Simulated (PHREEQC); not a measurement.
Part of a PHREEQC output (ion-association model, wateq4f.dat) (species under 1e-09 mol/kgw left out):

```
Initial solution 1.

-----------------------------Solution composition------------------------------

	Elements           Molality       Moles

	As(5)             2.600e-03   2.600e-03
	Cl                1.080e-02   1.080e-02
	Fe(3)             3.600e-03   3.600e-03
	Na                5.700e-03   5.700e-03

----------------------------Description of solution----------------------------

                                       pH  =   3.215      Charge balance
                                       pe  =   4.000
                        Activity of water  =   1.000
                 Ionic strength (mol/kgw)  =   1.836e-02
                       Mass of water (kg)  =   1.000e+00
                 Total alkalinity (eq/kg)  =  -4.100e-03
                       Temperature (°C)  =  25.00
                  Electrical balance (eq)  =  -3.947e-15
 Percent error, 100*(Cat-|An|)/(Cat+|An|)  =  -0.00
                               Iterations  =  10
                                  Total H  = 1.110226e+02
                                  Total O  = 5.552065e+01

----------------------------Distribution of species----------------------------

                                               Log       Log       Log    mole V
   Species          Molality    Activity  Molality  Activity     Gamma  cm³/mol

   H+              6.830e-04   6.096e-04    -3.166    -3.215    -0.049      0.00
   H2O             5.551e+01   9.996e-01     1.744    -0.000     0.000     18.07
As(5)         2.600e-03
   H2AsO4-         2.351e-03   2.056e-03    -2.629    -2.687    -0.058     (0)
   H3AsO4          2.491e-04   2.501e-04    -3.604    -3.602     0.002     (0)
   HAsO4-2         3.984e-07   2.334e-07    -6.400    -6.632    -0.232     (0)
Cl            1.080e-02
   Cl-             1.075e-02   9.373e-03    -1.969    -2.028    -0.060     (0)
   FeCl+2          4.782e-05   2.841e-05    -4.320    -4.546    -0.226     (0)
   FeCl2+          1.360e-06   1.190e-06    -5.867    -5.925    -0.058     (0)
   FeCl3           1.110e-09   1.115e-09    -8.955    -8.953     0.002     (0)
Fe(3)         3.600e-03
   FeOH+2          1.789e-03   1.063e-03    -2.747    -2.974    -0.226     (0)
   Fe(OH)2+        6.560e-04   5.771e-04    -3.183    -3.239    -0.056     (0)
   Fe+3            2.791e-04   1.004e-04    -3.554    -3.998    -0.444     (0)
   Fe2(OH)2+4      2.580e-04   3.040e-05    -3.588    -4.517    -0.929     (0)
   Fe3(OH)4+5      1.036e-04   3.665e-06    -3.985    -5.436    -1.451     (0)
   FeCl+2          4.782e-05   2.841e-05    -4.320    -4.546    -0.226     (0)
   FeCl2+          1.360e-06   1.190e-06    -5.867    -5.925    -0.058     (0)
   Fe(OH)3         1.214e-07   1.219e-07    -6.916    -6.914     0.002     (0)
   FeCl3           1.110e-09   1.115e-09    -8.955    -8.953     0.002     (0)
Na            5.700e-03
   Na+             5.700e-03   4.996e-03    -2.244    -2.301    -0.057     (0)

------------------------------Saturation indices-------------------------------

  Phase               SI** log IAP   log K(298 K,   1 atm)

  As2O5(cr)       -15.43     -7.20    8.23  As2O5
  Fe(OH)2.7Cl.3     7.11      4.07   -3.04  Fe(OH)2.7Cl0.3
  Fe(OH)3(a)        0.75      5.65    4.89  Fe(OH)3
  Goethite          6.65      5.65   -1.00  FeOOH
  H2(g)           -14.43    -17.58   -3.15  H2
  H2O(g)           -1.51     -0.00    1.51  H2O
  Halite           -5.91     -4.33    1.58  NaCl
  Hematite         15.30     11.29   -4.01  Fe2O3
  Maghemite         4.91     11.29    6.39  Fe2O3
  O2(g)           -54.33    -57.22   -2.89  O2
  Scorodite         1.18    -19.07  -20.25  FeAsO4:2H2O

**For a gas, SI = log10(fugacity). Fugacity = pressure * phi / 1 atm.
  For ideal gases, phi = 1.
```

What share of the As does its main species hold, and what mean charge does dissolved As carry?

H2AsO4- holds 90 % of the As; over all its species the charge per As is -0.90.

Precipitation was switched off in this run. Saturation is exceeded, for instance for Fe(OH)3(a), Scorodite; the values hold only as long as no solid forms. The database's scorodite may be far more soluble than the real mineral, and it has no iron arsenate complexes; the constant wasn't checked at its source. Rows of some solids may be left out of the saturation table. The pe isn't typed and stays at its default of 4, so the indices of metals, sulfur and redox gases mean little.
